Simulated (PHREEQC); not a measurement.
Dissolve 0.0012 mol HCl, 0.09 mol NiSO4 and 0.18 mol MnSO4 per kg of water at 25 °C. Closed to the air; pH follows from the charge balance.

Computed with PHREEQC (ion-association model, wateq4f.dat).

Task: Give the saturation index SI = log(IAP/K) of Morenosite (NiSO4:7H2O), Ni(OH)2 (Ni(OH)2), before anything precipitates. Which could form?

Result: Morenosite -1.19; Ni(OH)2 -5.50. All of them are undersaturated. (pH 3.63.)
